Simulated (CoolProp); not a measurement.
R1234ze(Z) at 404.03 K and 1.86 MPa is throttled through a valve to 0.702 MPa with no heat exchange. Each further row changes one setting.

Values from CoolProp's reference Helmholtz-energy equation of state, Akasaka 2019.

```csv
case,temperature change (K),final density (kg/m³)
as stated,…,…
outlet pressure 0.211 MPa,-28.5,…
outlet pressure 0.913 MPa,…,…
```

Problem. Complete the blanks.

Solution. 
- as stated, temperature change (K): -20.0
- as stated, final density (kg/m³): 28.3
- outlet pressure 0.211 MPa, final density (kg/m³): 7.99
- outlet pressure 0.913 MPa, temperature change (K): -16.4
- outlet pressure 0.913 MPa, final density (kg/m³): 37.9
